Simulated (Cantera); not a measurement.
# Premixed flame

A freely propagating, adiabatic, planar premixed flame of 6.55 % CH4, 2.10 % C2H6, 18.6 % O2, 72.7 % N2, unburnt at 350 K and 0.133 bar; unity-Lewis-number transport, grid criteria slope 0.08 and curve 0.16, no radiation.

Detailed kinetics in Cantera: GRI-Mech 3.0 (53 species, 325 reactions). Unity Lewis numbers drop preferential diffusion, which matters most where H2 and H carry the flame. Burning velocities carry a grid error of a few per cent, more on coarse grids.

| z (mm) | T (K) | u (m/s) | x CH4 | x C2H6 | x O2 | x CH2CO | x H2O2 | x H2 |
|---|---|---|---|---|---|---|---|---|
| -9.04 | 350 | 0.447 | 0.0655 | 0.0210 | 0.186 | 1.73e-8 | <1e-8 | 2.59e-6 |
| -6.03 | 351 | 0.448 | 0.0655 | 0.0209 | 0.186 | 2.25e-7 | 1.15e-7 | 3.37e-5 |
| -4.52 | 358 | 0.457 | 0.0652 | 0.0208 | 0.185 | 1.22e-6 | 6.00e-7 | 0.000183 |
| -3.01 | 425 | 0.543 | 0.0625 | 0.0198 | 0.179 | 1.15e-5 | 4.10e-6 | 0.00172 |
| -1.51 | 849 | 1.11 | 0.0437 | 0.0129 | 0.136 | 8.32e-5 | 8.20e-6 | 0.0123 |
| -0.753 | 1265 | 1.68 | 0.0235 | 0.00538 | 0.0891 | 0.000163 | 5.01e-6 | 0.0235 |
| 0 | 1667 | 2.26 | 0.00405 | 0.000214 | 0.0398 | 0.000113 | 3.19e-7 | 0.0294 |
| 0.753 | 1782 | 2.42 | 0.000106 | 1.49e-7 | 0.0197 | 6.77e-6 | 7.95e-8 | 0.0224 |
| 1.51 | 1803 | 2.45 | 1.63e-6 | <1e-8 | 0.0159 | 1.24e-7 | 7.68e-8 | 0.0219 |
| 3.01 | 1830 | 2.48 | <1e-8 | <1e-8 | 0.0141 | <1e-8 | 6.83e-8 | 0.0227 |
| 6.03 | 1867 | 2.52 | <1e-8 | <1e-8 | 0.0129 | <1e-8 | 5.66e-8 | 0.0223 |
| 12.1 | 1920 | 2.59 | <1e-8 | <1e-8 | 0.0113 | <1e-8 | 4.30e-8 | 0.0209 |
| 24.1 | 1986 | 2.66 | <1e-8 | <1e-8 | 0.00924 | <1e-8 | 3.05e-8 | 0.0190 |
x: mole fraction of selected species; z is measured from the peak of heat release.

```
Property                      Value
------------------------  ---------
laminar burning velocity  44.7 cm/s
thermal thickness           3.01 mm
peak x(CH2CO)              0.000178
peak x(H2O2)                8.28e-6
peak x(H2)                   0.0298
grid points                     152
```
